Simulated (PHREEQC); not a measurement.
Part of a PHREEQC output (ion-association model, phreeqc.dat) (species under 1e-09 mol/kgw left out):

```
Initial solution 1.

-----------------------------Solution composition------------------------------

	Elements           Molality       Moles

	Cl                9.300e-03   9.300e-03
	F                 2.360e-01   2.360e-01
	N(-3)             9.700e-04   9.700e-04
	Si                3.500e-02   3.500e-02

----------------------------Description of solution----------------------------

                                       pH  =   1.188      Charge balance
                                       pe  =   4.000
    Specific Conductance (µS/cm,  14°C)  = 17885
                        Density (g/cm³)  =   1.00317
                               Volume (L)  =   1.00274
                        Activity of water  =   0.997
                 Ionic strength (mol/kgw)  =   1.148e-01
                       Mass of water (kg)  =   1.000e+00
                 Total alkalinity (eq/kg)  =  -2.443e-01
                       Temperature (°C)  =  14.00
                  Electrical balance (eq)  =  -9.492e-15
 Percent error, 100*(Cat-|An|)/(Cat+|An|)  =  -0.00
                               Iterations  =  16
                                  Total H  = 1.111206e+02
                                  Total O  = 5.550622e+01

----------------------------Distribution of species----------------------------

                                               Log       Log       Log    mole V
   Species          Molality    Activity  Molality  Activity     Gamma  cm³/mol

   H+              7.880e-02   6.479e-02    -1.103    -1.188    -0.085      0.00
   H2O             5.551e+01   9.974e-01     1.744    -0.001     0.000     18.03
Cl            9.300e-03
   Cl-             9.300e-03   7.069e-03    -2.032    -2.151    -0.119     17.88
F             2.360e-01
   SiF6-2          3.500e-02   1.280e-02    -1.456    -1.893    -0.437     42.71
   HF              2.546e-02   2.614e-02    -1.594    -1.583     0.011     11.91
   F-              4.326e-04   3.264e-04    -3.364    -3.486    -0.122     -1.27
   HF2-            3.810e-05   2.961e-05    -4.419    -4.529    -0.110     21.68
N(-3)         9.700e-04
   NH4+            9.700e-04   7.143e-04    -3.013    -3.146    -0.133     17.74
Si            3.500e-02
   SiF6-2          3.500e-02   1.280e-02    -1.456    -1.893    -0.437     42.71
   H4SiO4          1.336e-07   1.371e-07    -6.874    -6.863     0.011     53.17

------------------------------Saturation indices-------------------------------

  Phase               SI** log IAP   log K(287 K,   1 atm)

  Chalcedony       -3.18     -6.86   -3.68  SiO2
  H2(g)           -10.41    -13.48   -3.07  H2
  H2O(g)           -1.80     -0.00    1.80  H2O
  NH3(g)          -13.59    -11.55    2.04  NH3
  O2(g)           -66.31    -69.11   -2.80  O2
  Quartz           -2.71     -6.86   -4.15  SiO2
  SiO2(a)          -4.05     -6.86   -2.81  SiO2

**For a gas, SI = log10(fugacity). Fugacity = pressure * phi / 1 atm.
  For ideal gases, phi = 1.
```

Question: What share of the F does its main species hold, and what mean charge does dissolved F carry?

Answer: SiF6-2 holds 89 % of the F; over all its species the charge per F is -0.30.

No solid was allowed to form. Away from 25 °C the constants follow the database's enthalpies or fits; those with neither stay at their 25 °C values. SiF6-2 is the database's only silicon fluoride. Rows of some solids may be left out of the saturation table. The pe isn't typed and stays at its default of 4, so the indices of metals, sulfur and redox gases mean little. The printed conductance leaves out ions that have no diffusion coefficient in the database. Solids whose constants lack an enthalpy keep their 25 °C log K in the table.
